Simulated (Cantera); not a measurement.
Input (Python, Cantera) and output of one run.

```python
import numpy as np
import cantera as ct

gas_names = """
    C CN CO CO2 C2 CCN CNC C2N2 C2O C3 C3O2 C4 C4N2 C5 N NCO NO NO2 NO3 N2 N2O O O2 O3 Si SiC SiC2 SiN
    SiO SiO2 Si2 Si2C Si2N Si3
""".split()
cond_names = """
    C(gr) Si(cr) Si(L) SiC(b) SiO2(Lqz) SiO2(hqz) SiO2(L) Si2N2O(s) Si3N4(a)
""".split()


# ... load() reads the species with a 1 bar reference pressure and builds the phases ...
atoms = {
    'SiO2': {'Si': 1, 'O': 2},
    'C': {'C': 1},
    'N2': {'N': 2},
}
top_T = {'C(gr)': 4500, 'SiC(b)': 3050, 'Si2N2O(s)': 2100, 'Si3N4(a)': 2400}  # K; cautious upper limits of use, not melting points


# ... equilibrate(T, P, feed) seeds the gas with the atoms and calls Mixture.equilibrate('TP', solver="vcs", rtol=1e-11, max_steps=5000) ...
results = []
feed = {'SiO2': 1, 'C': 0.059, 'N2': 4.5}  # mol
for P in [1, 5.6, 32, 180, 1000, 5600, 32000, 180000, 1000000]:
    for T in [1650, 1750, 1850, 1950, 2050, 2150, 2250, 2350, 2450, 2550, 2650]:
        mix = equilibrate(T, P, feed)
        results.append((T, P, feed, dict(zip(mix.species_names, mix.species_moles))))

for T, P, feed, n in results:
    print(f"{T:7g} {P:10.4g}  " + (" + ".join(c for c in cond_names if n.get(c, 0) > 1e-12) or "gas only"))
```

Output:

```
   1650          1  SiO2(hqz)
   1750          1  SiO2(L)
   1850          1  SiO2(L)
   1950          1  gas only
   2050          1  gas only
   2150          1  gas only
   2250          1  gas only
   2350          1  gas only
   2450          1  gas only
   2550          1  gas only
   2650          1  gas only
   1650        5.6  SiO2(hqz)
   1750        5.6  SiO2(L)
   1850        5.6  SiO2(L)
   1950        5.6  SiO2(L)
   2050        5.6  gas only
   2150        5.6  gas only
   2250        5.6  gas only
   2350        5.6  gas only
   2450        5.6  gas only
   2550        5.6  gas only
   2650        5.6  gas only
   1650         32  SiO2(hqz)
   1750         32  SiO2(L)
   1850         32  SiO2(L)
   1950         32  SiO2(L)
   2050         32  SiO2(L)
   2150         32  gas only
   2250         32  gas only
   2350         32  gas only
   2450         32  gas only
   2550         32  gas only
   2650         32  gas only
   1650        180  SiO2(hqz)
   1750        180  SiO2(L)
   1850        180  SiO2(L)
   1950        180  SiO2(L)
   2050        180  SiO2(L)
   2150        180  SiO2(L)
   2250        180  gas only
   2350        180  gas only
   2450        180  gas only
   2550        180  gas only
   2650        180  gas only
   1650       1000  SiO2(hqz)
   1750       1000  SiO2(L)
   1850       1000  SiO2(L)
   1950       1000  SiO2(L)
   2050       1000  SiO2(L)
   2150       1000  SiO2(L)
   2250       1000  SiO2(L)
   2350       1000  SiO2(L)
   2450       1000  gas only
   2550       1000  gas only
   2650       1000  gas only
   1650       5600  SiO2(hqz) + Si2N2O(s)
   1750       5600  SiO2(L)
   1850       5600  SiO2(L)
   1950       5600  SiO2(L)
   2050       5600  SiO2(L)
   2150       5600  SiO2(L)
   2250       5600  SiO2(L)
   2350       5600  SiO2(L)
   2450       5600  SiO2(L)
   2550       5600  SiO2(L)
   2650       5600  gas only
   1650    3.2e+04  SiO2(hqz) + Si2N2O(s)
   1750    3.2e+04  SiO2(L) + Si2N2O(s)
   1850    3.2e+04  SiO2(L)
   1950    3.2e+04  SiO2(L)
   2050    3.2e+04  SiO2(L)
   2150    3.2e+04  SiO2(L)
   2250    3.2e+04  SiO2(L)
   2350    3.2e+04  SiO2(L)
   2450    3.2e+04  SiO2(L)
   2550    3.2e+04  SiO2(L)
   2650    3.2e+04  SiO2(L)
   1650    1.8e+05  SiO2(hqz) + Si2N2O(s)
   1750    1.8e+05  SiO2(L) + Si2N2O(s)
   1850    1.8e+05  SiO2(L) + Si2N2O(s)
   1950    1.8e+05  SiO2(L) + Si2N2O(s)
   2050    1.8e+05  SiO2(L)
   2150    1.8e+05  SiO2(L)
   2250    1.8e+05  SiO2(L)
   2350    1.8e+05  SiO2(L)
   2450    1.8e+05  SiO2(L)
   2550    1.8e+05  SiO2(L)
   2650    1.8e+05  SiO2(L)
   1650      1e+06  SiO2(hqz) + Si2N2O(s)
   1750      1e+06  SiO2(L) + Si2N2O(s)
   1850      1e+06  SiO2(L) + Si2N2O(s)
   1950      1e+06  SiO2(L) + Si2N2O(s)
   2050      1e+06  SiO2(L) + Si2N2O(s)
   2150      1e+06  SiO2(L)
   2250      1e+06  SiO2(L)
   2350      1e+06  SiO2(L)
   2450      1e+06  SiO2(L)
   2550      1e+06  SiO2(L)
   2650      1e+06  SiO2(L)
```

Equilibrium computed with Cantera from the NASA thermochemical tables; the gas is ideal and each condensed phase is pure. Mutual solubility and eutectic melting of coexisting phases are not modelled. The tables hold silica as quartz up to 1696 K and as liquid above; real silica turns to tridymite and cristobalite and melts near 1996 K.
